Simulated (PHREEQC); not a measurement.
PHREEQC input (ion-association model, wateq4f.dat):

```
SOLUTION 1
  temp 25
  units mol/kgw
  pH 7 charge
  B 0.0524
  F 0.2096
  Cu(2) 0.025
END
```

Output:

```
Initial solution 1.

-----------------------------Solution composition------------------------------

	Elements           Molality       Moles

	B                 5.240e-02   5.240e-02
	Cu(2)             2.500e-02   2.500e-02
	F                 2.096e-01   2.096e-01

----------------------------Description of solution----------------------------

                                       pH  =   2.542      Charge balance
                                       pe  =   4.000
                        Activity of water  =   0.998
                 Ionic strength (mol/kgw)  =   7.768e-02
                       Mass of water (kg)  =   1.000e+00
                 Total alkalinity (eq/kg)  =  -1.596e-01
                       Temperature (°C)  =  25.00
                  Electrical balance (eq)  =   1.864e-11
 Percent error, 100*(Cat-|An|)/(Cat+|An|)  =   0.00
                               Iterations  =  11
                                  Total H  = 1.110306e+02
                                  Total O  = 5.551408e+01

----------------------------Distribution of species----------------------------

                                               Log       Log       Log    mole V
   Species          Molality    Activity  Molality  Activity     Gamma  cm³/mol

   H+              3.432e-03   2.868e-03    -2.464    -2.542    -0.078      0.00
   OH-             4.465e-12   3.485e-12   -11.350   -11.458    -0.108     (0)
   H2O             5.551e+01   9.985e-01     1.744    -0.001     0.000     18.07
B             5.240e-02
   BF4-            4.784e-02   3.665e-02    -1.320    -1.436    -0.116     (0)
   BF3OH-          2.637e-03   2.020e-03    -2.579    -2.695    -0.116     (0)
   H3BO3           1.380e-03   1.405e-03    -2.860    -2.852     0.008     (0)
   BF2(OH)2-       5.401e-04   4.138e-04    -3.268    -3.383    -0.116     (0)
   BF(OH)3-        1.132e-06   8.671e-07    -5.946    -6.062    -0.116     (0)
   H2BO3-          3.679e-10   2.819e-10    -9.434    -9.550    -0.116     (0)
Cu(2)         2.500e-02
   Cu+2            2.462e-02   1.058e-02    -1.609    -1.976    -0.367     (0)
   CuF+            3.750e-04   2.984e-04    -3.426    -3.525    -0.099     (0)
   CuOH+           4.679e-08   3.682e-08    -7.330    -7.434    -0.104     (0)
   Cu2(OH)2+2      1.480e-09   5.932e-10    -8.830    -9.227    -0.397     (0)
   Cu(OH)2         2.630e-11   2.678e-11   -10.580   -10.572     0.008     (0)
   Cu(OH)3-        7.060e-22   5.617e-22   -21.151   -21.250    -0.099     (0)
   Cu(OH)4-2       9.735e-32   3.901e-32   -31.012   -31.409    -0.397     (0)
F             2.096e-01
   BF4-            4.784e-02   3.665e-02    -1.320    -1.436    -0.116     (0)
   HF              6.550e-03   6.669e-03    -2.184    -2.176     0.008     (0)
   BF3OH-          2.637e-03   2.020e-03    -2.579    -2.695    -0.116     (0)
   F-              1.986e-03   1.550e-03    -2.702    -2.810    -0.108     (0)
   BF2(OH)2-       5.401e-04   4.138e-04    -3.268    -3.383    -0.116     (0)
   CuF+            3.750e-04   2.984e-04    -3.426    -3.525    -0.099     (0)
   H2F2            1.138e-04   1.159e-04    -3.944    -3.936     0.008     (0)
   HF2-            5.082e-05   3.967e-05    -4.294    -4.402    -0.108     (0)
   BF(OH)3-        1.132e-06   8.671e-07    -5.946    -6.062    -0.116     (0)
H(0)          1.144e-16
   H2              5.721e-17   5.824e-17   -16.243   -16.235     0.008     (0)
O(0)          0.000e+00
   O2              0.000e+00   0.000e+00   -59.920   -59.912     0.008     (0)

------------------------------Saturation indices-------------------------------

  Phase               SI** log IAP   log K(298 K,   1 atm)

  Cu(OH)2          -5.53      3.11    8.64  Cu(OH)2
  CuF2             -6.97     -7.59   -0.62  CuF2
  CuF2:2H2O        -3.05     -7.60   -4.55  CuF2:2H2O
  H2(g)           -13.08    -16.23   -3.15  H2
  H2O(g)           -1.51     -0.00    1.51  H2O
  O2(g)           -57.02    -59.91   -2.89  O2
  Tenorite         -4.51      3.11    7.62  CuO

**For a gas, SI = log10(fugacity). Fugacity = pressure * phi / 1 atm.
  For ideal gases, phi = 1.
```

This is a speciation only: nothing precipitates in the calculation. Real BF4- forms and hydrolyses slowly; the run takes it at equilibrium. Rows of some solids may be left out of the saturation table. The pe isn't typed and stays at its default of 4, so the indices of metals, sulfur and redox gases mean little.
